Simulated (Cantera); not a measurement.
Cantera with NASA thermochemical tables; ideal gases at 1 bar, condensed phases pure. Values are per mole of reaction as written; species without (g) are pure solids or liquids, kept so even where they would boil at 1 bar.

**Question.** Between 825 and 1225 K, where is each reaction favourable under standard conditions?
- 2 F(g) + 2 CuO + H2(g) ⇌ Cu(OH)2 + CuF2(g)
- Cu(OH)2 + F2(g) + H2(g) ⇌ 2 H2O(g) + CuF2(g)

**Answer.** 
- 2 F(g) + 2 CuO + H2(g) ⇌ Cu(OH)2 + CuF2(g): ΔG° is -429 kJ at 825 K and -360 kJ at 1225 K; it stays negative (K > 1). ΔH° is -574 kJ and ΔS° -175 J/K at 1225 K.
- Cu(OH)2 + F2(g) + H2(g) ⇌ 2 H2O(g) + CuF2(g): ΔG° is -454 kJ at 825 K and -514 kJ at 1225 K; it stays negative (K > 1). ΔH° is -343 kJ and ΔS° 140 J/K at 1225 K.
